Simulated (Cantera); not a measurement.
Cantera run:

```python
import numpy as np
import cantera as ct

gas_names = [...]  # 47 gases of nasa_gas.yaml made of Cl, H, N, O, Si
cond_names = """
    H2O(s) H2O(L) NH4CL(a) NH4CL(b) Si(cr) Si(L) SiO2(Lqz) SiO2(hqz) SiO2(L) Si2N2O(s) Si3N4(a)
""".split()


# ... load() reads the species with a 1 bar reference pressure and builds the phases ...
atoms = {
    'SiO2': {'Si': 1, 'O': 2},
    'HCl': {'H': 1, 'CL': 1},
    'N2': {'N': 2},
}
top_T = {'Si2N2O(s)': 2100, 'Si3N4(a)': 2400}  # K; cautious upper limits of use, not melting points


# ... equilibrate(T, P, feed) seeds the gas with the atoms and calls Mixture.equilibrate('TP', solver="vcs", rtol=1e-11, max_steps=5000) ...
results = []
feed = {'SiO2': 1, 'HCl': 53, 'N2': 66}  # mol
for P in [1, 5.2, 27, 140, 720, 3700, 19000, 100000]:
    for T in [673, 773, 873, 973, 1073, 1173, 1273, 1373, 1473, 1573, 1673, 1773, 1873]:
        mix = equilibrate(T, P, feed)
        results.append((T, P, feed, dict(zip(mix.species_names, mix.species_moles))))

for T, P, feed, n in results:
    print(f"{T:7g} {P:10.4g}  " + (" + ".join(c for c in cond_names if n.get(c, 0) > 1e-12) or "gas only"))
```

Result:

```
    673          1  SiO2(Lqz)
    773          1  SiO2(Lqz)
    873          1  SiO2(hqz)
    973          1  SiO2(hqz)
   1073          1  SiO2(hqz)
   1173          1  SiO2(hqz)
   1273          1  SiO2(hqz)
   1373          1  SiO2(hqz)
   1473          1  SiO2(hqz)
   1573          1  SiO2(hqz)
   1673          1  gas only
   1773          1  gas only
   1873          1  gas only
    673        5.2  SiO2(Lqz)
    773        5.2  SiO2(Lqz)
    873        5.2  SiO2(hqz)
    973        5.2  SiO2(hqz)
   1073        5.2  SiO2(hqz)
   1173        5.2  SiO2(hqz)
   1273        5.2  SiO2(hqz)
   1373        5.2  SiO2(hqz)
   1473        5.2  SiO2(hqz)
   1573        5.2  SiO2(hqz)
   1673        5.2  SiO2(hqz)
   1773        5.2  gas only
   1873        5.2  gas only
    673         27  SiO2(Lqz)
    773         27  SiO2(Lqz)
    873         27  SiO2(hqz)
    973         27  SiO2(hqz)
   1073         27  SiO2(hqz)
   1173         27  SiO2(hqz)
   1273         27  SiO2(hqz)
   1373         27  SiO2(hqz)
   1473         27  SiO2(hqz)
   1573         27  SiO2(hqz)
   1673         27  SiO2(hqz)
   1773         27  SiO2(L)
   1873         27  gas only
    673        140  SiO2(Lqz)
    773        140  SiO2(Lqz)
    873        140  SiO2(hqz)
    973        140  SiO2(hqz)
   1073        140  SiO2(hqz)
   1173        140  SiO2(hqz)
   1273        140  SiO2(hqz)
   1373        140  SiO2(hqz)
   1473        140  SiO2(hqz)
   1573        140  SiO2(hqz)
   1673        140  SiO2(hqz)
   1773        140  SiO2(L)
   1873        140  gas only
    673        720  SiO2(Lqz)
    773        720  SiO2(Lqz)
    873        720  SiO2(hqz)
    973        720  SiO2(hqz)
   1073        720  SiO2(hqz)
   1173        720  SiO2(hqz)
   1273        720  SiO2(hqz)
   1373        720  SiO2(hqz)
   1473        720  SiO2(hqz)
   1573        720  SiO2(hqz)
   1673        720  SiO2(hqz)
   1773        720  SiO2(L)
   1873        720  SiO2(L)
    673       3700  SiO2(Lqz)
    773       3700  SiO2(Lqz)
    873       3700  SiO2(hqz)
    973       3700  SiO2(hqz)
   1073       3700  SiO2(hqz)
   1173       3700  SiO2(hqz)
   1273       3700  SiO2(hqz)
   1373       3700  SiO2(hqz)
   1473       3700  SiO2(hqz)
   1573       3700  SiO2(hqz)
   1673       3700  SiO2(hqz)
   1773       3700  SiO2(L)
   1873       3700  SiO2(L)
    673    1.9e+04  SiO2(Lqz)
    773    1.9e+04  SiO2(Lqz)
    873    1.9e+04  SiO2(hqz)
    973    1.9e+04  SiO2(hqz)
   1073    1.9e+04  SiO2(hqz)
   1173    1.9e+04  SiO2(hqz)
   1273    1.9e+04  SiO2(hqz)
   1373    1.9e+04  SiO2(hqz)
   1473    1.9e+04  SiO2(hqz)
   1573    1.9e+04  SiO2(hqz)
   1673    1.9e+04  SiO2(hqz)
   1773    1.9e+04  SiO2(L)
   1873    1.9e+04  SiO2(L)
    673      1e+05  SiO2(Lqz)
    773      1e+05  SiO2(Lqz)
    873      1e+05  SiO2(hqz)
    973      1e+05  SiO2(hqz)
   1073      1e+05  SiO2(hqz)
   1173      1e+05  SiO2(hqz)
   1273      1e+05  SiO2(hqz)
   1373      1e+05  SiO2(hqz)
   1473      1e+05  SiO2(hqz)
   1573      1e+05  SiO2(hqz)
   1673      1e+05  SiO2(hqz)
   1773      1e+05  SiO2(L)
   1873      1e+05  SiO2(L)
```

Equilibrium computed with Cantera from the NASA thermochemical tables; the gas is ideal and each condensed phase is pure. The tables' values for SiCl3 are old estimates. The tables hold silica as quartz up to 1696 K and as liquid above; real silica turns to tridymite and cristobalite and melts near 1996 K.
